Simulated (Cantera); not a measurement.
Input (Python, Cantera) and output of one run.

```python
import numpy as np
import cantera as ct

gas_names = """
    NO N2O N N2 NO2
""".split()
cond_names = """
    V(cr) V(L) V2O3(s) V2O3(L) V2O5(s) V2O5(L) VN(s) VO(s) VO(L)
""".split()


# ... load() reads the species with a 1 bar reference pressure and builds the phases ...
species = {s.name: s for s in load("nasa_gas.yaml", gas_names) + load("nasa_condensed.yaml", cond_names)}
# Each term lists the table entries of one substance; the one whose range holds T is used.
reactions = {
    '6 NO(g) + 2 V = V2O3 + 3 N2O(g)':
        [(-6, ['NO']), (-2, ['V(cr)', 'V(L)']), (1, ['V2O3(s)', 'V2O3(L)']), (3, ['N2O'])],
    '2 V + 3 NO(g) = V2O3 + 3 N(g)':
        [(-2, ['V(cr)', 'V(L)']), (-3, ['NO']), (1, ['V2O3(s)', 'V2O3(L)']), (3, ['N'])],
    '9 N2(g) + 4 V2O5 = 10 NO2(g) + 8 VN':
        [(-9, ['N2']), (-4, ['V2O5(s)', 'V2O5(L)']), (10, ['NO2']), (8, ['VN(s)'])],
    'NO(g) + VO = V + NO2(g)':
        [(-1, ['NO']), (-1, ['VO(s)', 'VO(L)']), (1, ['V(cr)', 'V(L)']), (1, ['NO2'])],
}


def pick(names, T):
    return next(species[n] for n in names if species[n].thermo.min_temp <= T <= species[n].thermo.max_temp)


results = []
for label, terms in reactions.items():
    print(label)
    print("     T/K   dH/kJ  dS/(J/K)   dG/kJ   log10 K")
    for T in [300, 898, 973, 1048, 1123, 1198, 1273, 1348, 1423, 1498, 1573]:
        used = [(nu, pick(names, T)) for nu, names in terms]
        dH = sum(nu * s.thermo.h(T) for nu, s in used) / 1e6
        dS = sum(nu * s.thermo.s(T) for nu, s in used) / 1e3
        dG = dH - T * dS / 1e3
        logK = -dG * 1e6 / (ct.gas_constant * T * np.log(10))
        results.append((label, T, dH, dS, dG, logK, [s.name for _, s in used]))
        print(f"{T:8g} {dH:8.1f} {dS:8.1f} {dG:8.1f} {logK:8.2f}")
```

Result:

```
6 NO(g) + 2 V = V2O3 + 3 N2O(g)
     T/K   dH/kJ  dS/(J/K)   dG/kJ   log10 K
     300  -1521.6   -564.2  -1352.4   235.46
     898  -1506.2   -540.0  -1021.2    59.40
     973  -1503.3   -537.0   -980.8    52.65
    1048  -1500.3   -534.0   -940.7    46.88
    1123  -1497.3   -531.2   -900.7    41.89
    1198  -1494.1   -528.5   -861.0    37.54
    1273  -1490.9   -525.9   -821.4    33.71
    1348  -1487.6   -523.4   -782.1    30.31
    1423  -1484.3   -521.0   -742.9    27.27
    1498  -1480.8   -518.6   -704.0    24.55
    1573  -1477.3   -516.3   -665.1    22.09
2 V + 3 NO(g) = V2O3 + 3 N(g)
     T/K   dH/kJ  dS/(J/K)   dG/kJ   log10 K
     300    -74.5   -131.9    -35.0     6.09
     898    -51.2    -90.0     29.6    -1.72
     973    -48.4    -86.9     36.2    -1.94
    1048    -45.5    -84.1     42.6    -2.12
    1123    -42.6    -81.4     48.8    -2.27
    1198    -39.8    -79.0     54.8    -2.39
    1273    -36.9    -76.6     60.7    -2.49
    1348    -34.0    -74.4     66.3    -2.57
    1423    -31.2    -72.4     71.8    -2.64
    1498    -28.3    -70.4     77.2    -2.69
    1573    -25.4    -68.5     82.4    -2.74
9 N2(g) + 4 V2O5 = 10 NO2(g) + 8 VN
     T/K   dH/kJ  dS/(J/K)   dG/kJ   log10 K
     300   4807.0    452.5   4671.2  -813.31
     898   4749.7    342.7   4442.0  -258.37
     973   4485.2     62.2   4424.7  -237.53
    1048   4477.9     55.0   4420.3  -220.31
    1123   4471.4     48.9   4416.4  -205.42
    1198   4465.5     43.8   4413.0  -192.41
    1273   4460.2     39.6   4409.8  -180.94
    1348   4455.6     36.0   4407.0  -170.77
    1423   4451.6     33.1   4404.4  -161.67
    1498   4448.2     30.8   4402.0  -153.49
    1573   4445.3     28.9   4399.8  -146.10
NO(g) + VO = V + NO2(g)
     T/K   dH/kJ  dS/(J/K)   dG/kJ   log10 K
     300    374.7     19.2    368.9   -64.23
     898    367.8      6.3    362.1   -21.06
     973    367.0      5.4    361.7   -19.42
    1048    366.1      4.6    361.3   -18.01
    1123    365.2      3.8    361.0   -16.79
    1198    364.3      3.0    360.8   -15.73
    1273    363.4      2.2    360.6   -14.79
    1348    362.5      1.5    360.4   -13.97
    1423    361.5      0.8    360.3   -13.23
    1498    360.5      0.2    360.3   -12.56
    1573    359.5     -0.5    360.3   -11.96
```

Standard-state values (1 bar) from the NASA 1993 polynomials, evaluated with Cantera. VN, VO: taken at fixed stoichiometry. Condensed species are held in their standard states even where they would react or evaporate.
